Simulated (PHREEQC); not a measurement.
PHREEQC input (ion-association model, wateq4f.dat):

```
SOLUTION_MASTER_SPECIES
  Tma  Tma+  0  Tma  74.145  # tetramethylammonium, taken as a free cation
SOLUTION_SPECIES
  Tma+ = Tma+
    -log_k 0
    -gamma 4.0 0
SOLUTION 1
  temp 25
  units mol/kgw
  pH 7 charge
  Tma 0.00037
  Si 3e-05
  Na 0.0007
  C(4) 0.00032
END
```

Output (species under 1e-08 mol/kgw left out):

```
Initial solution 1.

-----------------------------Solution composition------------------------------

	Elements           Molality       Moles

	C(4)              3.200e-04   3.200e-04
	Na                7.000e-04   7.000e-04
	Si                3.000e-05   3.000e-05
	Tma               3.700e-04   3.700e-04

----------------------------Description of solution----------------------------

                                       pH  =  10.676      Charge balance
                                       pe  =   4.000
                        Activity of water  =   1.000
                 Ionic strength (mol/kgw)  =   1.294e-03
                       Mass of water (kg)  =   1.000e+00
                 Total alkalinity (eq/kg)  =   1.070e-03
                       Total CO2 (mol/kg)  =   3.200e-04
                       Temperature (°C)  =  25.00
                  Electrical balance (eq)  =  -4.380e-16
 Percent error, 100*(Cat-|An|)/(Cat+|An|)  =  -0.00
                               Iterations  =   8
                                  Total H  = 1.110131e+02
                                  Total O  = 5.550779e+01

----------------------------Distribution of species----------------------------

                                               Log       Log       Log    mole V
   Species          Molality    Activity  Molality  Activity     Gamma  cm³/mol

   OH-             4.941e-04   4.745e-04    -3.306    -3.324    -0.018     (0)
   H2O             5.551e+01   1.000e+00     1.744    -0.000     0.000     18.07
C(4)          3.200e-04
   CO3-2           2.269e-04   1.935e-04    -3.644    -3.713    -0.069     (0)
   HCO3-           9.059e-05   8.706e-05    -4.043    -4.060    -0.017     (0)
   NaCO3-          2.512e-06   2.415e-06    -5.600    -5.617    -0.017     (0)
   NaHCO3          3.279e-08   3.280e-08    -7.484    -7.484     0.000     (0)
Na            7.000e-04
   Na+             6.975e-04   6.700e-04    -3.156    -3.174    -0.017     (0)
   NaCO3-          2.512e-06   2.415e-06    -5.600    -5.617    -0.017     (0)
   NaHCO3          3.279e-08   3.280e-08    -7.484    -7.484     0.000     (0)
Si            3.000e-05
   H3SiO4-         2.629e-05   2.525e-05    -4.580    -4.598    -0.018     (0)
   H4SiO4          3.612e-06   3.613e-06    -5.442    -5.442     0.000     (0)
   H2SiO4-2        9.544e-08   8.142e-08    -7.020    -7.089    -0.069     (0)
Tma           3.700e-04
   Tma+            3.700e-04   3.554e-04    -3.432    -3.449    -0.018     (0)

------------------------------Saturation indices-------------------------------

  Phase               SI** log IAP   log K(298 K,   1 atm)

  Chalcedony       -1.89     -5.44   -3.55  SiO2
  CO2(g)           -6.92     -8.38   -1.47  CO2
  Cristobalite     -1.86     -5.44   -3.59  SiO2
  H2(g)           -29.35    -32.50   -3.15  H2
  H2O(g)           -1.51     -0.00    1.51  H2O
  Nahcolite        -6.69     -7.23   -0.55  NaHCO3
  Natron           -8.75    -10.06   -1.31  Na2CO3:10H2O
  O2(g)           -24.48    -27.38   -2.89  O2
  Quartz           -1.46     -5.44   -3.98  SiO2
  Silicagel        -2.42     -5.44   -3.02  SiO2
  SiO2(a)          -2.73     -5.44   -2.71  SiO2
  Thermonatrite   -10.19    -10.06    0.12  Na2CO3:H2O
  Trona           -16.50    -17.30   -0.80  NaHCO3:Na2CO3:2H2O

**For a gas, SI = log10(fugacity). Fugacity = pressure * phi / 1 atm.
  For ideal gases, phi = 1.
```

This is a speciation only: nothing precipitates in the calculation. (CH3)4N+ isn't in the database: it is added as a free cation with an ion size of 4 Å. Rows of some solids may be left out of the saturation table. The pe isn't typed and stays at its default of 4, so the indices of metals, sulfur and redox gases mean little.
